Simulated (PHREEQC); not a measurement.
Part of a PHREEQC output (ion-association model, wateq4f.dat) (species under 1e-09 mol/kgw left out):

```
Initial solution 1.

-----------------------------Solution composition------------------------------

	Elements           Molality       Moles

	C(4)              1.133e-02   1.133e-02  Equilibrium with CO2(g)
	Cl                9.700e-06   9.700e-06
	F                 1.572e-01   1.572e-01
	N(-3)             5.360e-02   5.360e-02
	P                 5.200e-05   5.200e-05
	Si                2.500e-02   2.500e-02

----------------------------Description of solution----------------------------

                                       pH  =   3.457      Charge balance
                                       pe  =   4.000
                        Activity of water  =   0.998
                 Ionic strength (mol/kgw)  =   7.724e-02
                       Mass of water (kg)  =   1.000e+00
                 Total alkalinity (eq/kg)  =  -1.037e-01
                       Total CO2 (mol/kg)  =   1.133e-02
                       Temperature (°C)  =  89.00
                  Electrical balance (eq)  =   1.549e-11
 Percent error, 100*(Cat-|An|)/(Cat+|An|)  =   0.00
                               Iterations  =  12
                                  Total H  = 1.112449e+02
                                  Total O  = 5.553626e+01

----------------------------Distribution of species----------------------------

                                               Log       Log       Log    mole V
   Species          Molality    Activity  Molality  Activity     Gamma  cm³/mol

   H+              4.268e-04   3.488e-04    -3.370    -3.457    -0.088      0.00
   OH-             1.351e-09   1.021e-09    -8.869    -8.991    -0.122     (0)
   H2O             5.551e+01   9.982e-01     1.744    -0.001     0.000     18.65
C(4)          1.133e-02
   CO2             1.131e-02   1.152e-02    -1.946    -1.939     0.008     (0)
   HCO3-           1.785e-05   1.394e-05    -4.748    -4.856    -0.107     (0)
Cl            9.700e-06
   Cl-             9.700e-06   7.346e-06    -5.013    -5.134    -0.121     (0)
F             1.572e-01
   SiF6-2          2.321e-02   8.415e-03    -1.634    -2.075    -0.441     (0)
   HF              1.005e-02   1.023e-02    -1.998    -1.990     0.008     (0)
   F-              7.215e-03   5.449e-03    -2.142    -2.264    -0.122     (0)
   HF2-            3.066e-04   2.315e-04    -3.513    -3.635    -0.122     (0)
   H2F2            2.080e-05   2.117e-05    -4.682    -4.674     0.008     (0)
N(-3)         5.360e-02
   NH4+            5.360e-02   4.128e-02    -1.271    -1.384    -0.113     (0)
   NH3             2.700e-06   2.700e-06    -5.569    -5.569     0.000     (0)
P             5.200e-05
   H2PO4-          4.840e-05   3.780e-05    -4.315    -4.423    -0.107     (0)
   H3PO4           3.574e-06   3.638e-06    -5.447    -5.439     0.008     (0)
   HPO4-2          2.493e-08   9.039e-09    -7.603    -8.044    -0.441     (0)
Si            2.500e-02
   SiF6-2          2.321e-02   8.415e-03    -1.634    -2.075    -0.441     (0)
   H4SiO4          1.787e-03   1.819e-03    -2.748    -2.740     0.008     (0)
   H3SiO4-         4.635e-09   3.535e-09    -8.334    -8.452    -0.118     (0)

------------------------------Saturation indices-------------------------------

  Phase               SI** log IAP   log K(362 K,   1 atm)

  Chalcedony        0.20     -2.74   -2.94  SiO2
  CO2(g)           -0.00     -1.94   -1.94  CO2
  Cristobalite      0.14     -2.74   -2.87  SiO2
  H2(g)           -14.91    -18.29   -3.38  H2
  H2O(g)           -0.15     -0.00    0.15  H2O
  NH3(g)           -6.28     -5.57    0.71  NH3
  O2(g)           -35.68    -38.79   -3.11  O2
  Quartz            0.47     -2.74   -3.20  SiO2
  Silicagel        -0.30     -2.74   -2.44  SiO2
  SiO2(a)          -0.46     -2.74   -2.28  SiO2

**For a gas, SI = log10(fugacity). Fugacity = pressure * phi / 1 atm.
  For ideal gases, phi = 1.
```

Task: What share of the P does its main species hold, and what mean charge does dissolved P carry?

Result: H2PO4- holds 93 % of the P; over all its species the charge per P is -0.93.

Precipitation was switched off in this run. The solution is supersaturated, for example in Quartz (slow to form), Chalcedony (slow to form), so a real one may precipitate; this is no full list. Species that the database lacks are ignored. Carbamate, which ammonia and carbonate form, is missing from the database. H3PO4, which wateq4f.dat lacks, is added to it with the constant of phreeqc.dat. At this temperature some constants are extrapolated from 25 °C, and those without enthalpy data are left unchanged. SiF6-2 is the database's only silicon fluoride. Rows of some solids may be left out of the saturation table. The pe isn't typed and stays at its default of 4, so the indices of metals, sulfur and redox gases mean little. Solids whose constants lack an enthalpy keep their 25 °C log K in the table.
